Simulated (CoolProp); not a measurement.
A simple Rankine cycle with acetone: condensing at 302.15 K, boiler at 0.617 MPa, turbine inlet 434 K, turbine efficiency 0.65, pump efficiency 0.7, no recuperator. Each further row changes one setting.

The numbers come from the reference Helmholtz-energy equation of state, Lemmon 2006 in CoolProp. It is a short technical equation, of lower accuracy than the large ones.

```tsv
case	thermal efficiency (%)	net work (kJ/kg)	heat in (kJ/kg)	turbine exit temperature (K)	volume ratio over the turbine
as stated	13.2	93.7	708	(withheld)	15.4
turbine inlet 454 K	13.4	99.7	746	381.4	15.4
condensing temperature 294.15 K	14.3	104	725	353.2	(withheld)
boiler pressure 0.432 MPa	11.9	85.0	716	371.5	10.8
turbine efficiency 0.55	(withheld)	79.1	708	370.2	(withheld)
```

**Question.** What belongs in the gaps?

**Answer.** 
- as stated, turbine exit temperature (K): 360.5
- condensing temperature 294.15 K, volume ratio over the turbine: 21.4
- turbine efficiency 0.55, thermal efficiency (%): 11.2
- turbine efficiency 0.55, volume ratio over the turbine: 15.9
